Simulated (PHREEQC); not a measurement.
Make-up at 20 °C: 2.3 mol LiBr, 0.014 mol K2SO4 and 3.3 mol LiCl per kg of water. Closed to the air; pH follows from the charge balance.

The numbers come from PHREEQC with the Pitzer model, pitzer.dat.

Task: Give the saturation index SI = log(IAP/K) of Sylvite (KCl), Arcanite (K2SO4), before anything precipitates. Which could form?

Result: Sylvite -1.67; Arcanite -4.55. All of them are undersaturated.
